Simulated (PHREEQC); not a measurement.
PHREEQC input (ion-association model, phreeqc.dat):

```
SOLUTION 1
  temp 25
  units mmol/kgw
  pH 7 charge
  C(4) 21
  K 42
  N(5) 84
  Fe(3) 28
END
```

Output (species under 1e-08 mol/kgw left out):

```
Initial solution 1.

-----------------------------Solution composition------------------------------

	Elements           Molality       Moles

	C(4)              2.100e-02   2.100e-02
	Fe(3)             2.800e-02   2.800e-02
	K                 4.200e-02   4.200e-02
	N(5)              8.400e-02   8.400e-02

----------------------------Description of solution----------------------------

                                       pH  =   4.584      Charge balance
                                       pe  =   4.000
    Specific Conductance (µS/cm,  25°C)  = 7372
                        Density (g/cm³)  =   1.00345
                               Volume (L)  =   1.00658
                        Activity of water  =   0.997
                 Ionic strength (mol/kgw)  =   1.496e-01
                       Mass of water (kg)  =   1.000e+00
                 Total alkalinity (eq/kg)  =  -1.400e-02
                       Total CO2 (mol/kg)  =   2.100e-02
                       Temperature (°C)  =  25.00
                  Electrical balance (eq)  =   2.562e-12
 Percent error, 100*(Cat-|An|)/(Cat+|An|)  =   0.00
                               Iterations  =   9
                                  Total H  = 1.110545e+02
                                  Total O  = 5.584225e+01

----------------------------Distribution of species----------------------------

                                               Log       Log       Log    mole V
   Species          Molality    Activity  Molality  Activity     Gamma  cm³/mol

   H+              3.219e-05   2.605e-05    -4.492    -4.584    -0.092      0.00
   H2O             5.551e+01   9.972e-01     1.744    -0.001     0.000     18.07
C(4)          2.100e-02
   CO2             2.051e-02   2.123e-02    -1.688    -1.673     0.015     34.43
   HCO3-           4.733e-04   3.615e-04    -3.325    -3.442    -0.117     25.36
   (CO2)2          7.992e-06   8.272e-06    -5.097    -5.082     0.015     68.87
Fe(3)         2.800e-02
   Fe(OH)2+        7.409e-03   5.659e-03    -2.130    -2.247    -0.117     (0)
   Fe3(OH)4+5      6.108e-03   6.341e-06    -2.214    -5.198    -2.984     (0)
   FeOH+2          1.356e-03   4.464e-04    -2.868    -3.350    -0.482     (0)
   Fe2(OH)2+4      4.355e-04   5.363e-06    -3.361    -5.271    -1.910     (0)
   Fe(OH)3         2.697e-05   2.791e-05    -4.569    -4.554     0.015     (0)
   Fe+3            1.216e-05   1.806e-06    -4.915    -5.743    -0.828     (0)
K             4.200e-02
   K+              4.200e-02   3.083e-02    -1.377    -1.511    -0.134      9.30
N(5)          8.400e-02
   NO3-            8.400e-02   6.046e-02    -1.076    -1.219    -0.143     29.84

------------------------------Saturation indices-------------------------------

  Phase               SI** log IAP   log K(298 K,   1 atm)

  CO2(g)           -0.20     -1.67   -1.47  CO2
  Fe(OH)3(a)        3.11      8.01    4.89  Fe(OH)3
  Goethite          9.01      8.01   -1.00  FeOOH
  H2(g)           -17.22    -20.32   -3.10  H2
  H2O(g)           -1.50     -0.00    1.50  H2O
  Hematite         20.02     16.02   -4.01  Fe2O3
  O2(g)           -48.85    -51.75   -2.89  O2

**For a gas, SI = log10(fugacity). Fugacity = pressure * phi / 1 atm.
  For ideal gases, phi = 1.
```

No solid was allowed to form. Examples of supersaturated solids here: Fe(OH)3(a), Hematite (slow to form). Others may be too. Rows of some solids may be left out of the saturation table. The pe isn't typed and stays at its default of 4, so the indices of metals, sulfur and redox gases mean little. The printed conductance leaves out ions that have no diffusion coefficient in the database.
